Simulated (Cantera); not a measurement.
Standard-state values (1 bar) from the NASA 1993 polynomials, evaluated with Cantera. Values are per mole of reaction as written; species without (g) are pure solids or liquids, kept so even where they would boil at 1 bar. The tables hold silica as quartz up to 1696 K and as liquid above; real silica melts near 1996 K as cristobalite.

Si + C = SiC

```csv
T (K),ΔH° (kJ),ΔS° (J/K),ΔG° (kJ),log10 K
1248,(withheld),(withheld),(withheld),(withheld)
1298,-73.0,-7.8,-63.0,2.53
1348,-73.0,-7.8,-62.6,2.42
1398,(withheld),(withheld),(withheld),(withheld)
1448,-73.1,-7.8,-61.8,2.23
```

Question: Complete the blanks.

Answer: 
- 1248, ΔH° (kJ): -73.0
- 1248, ΔS° (J/K): -7.8
- 1248, ΔG° (kJ): -63.3
- 1248, log10 K: 2.65
- 1398, ΔH° (kJ): -73.0
- 1398, ΔS° (J/K): -7.8
- 1398, ΔG° (kJ): -62.2
- 1398, log10 K: 2.32
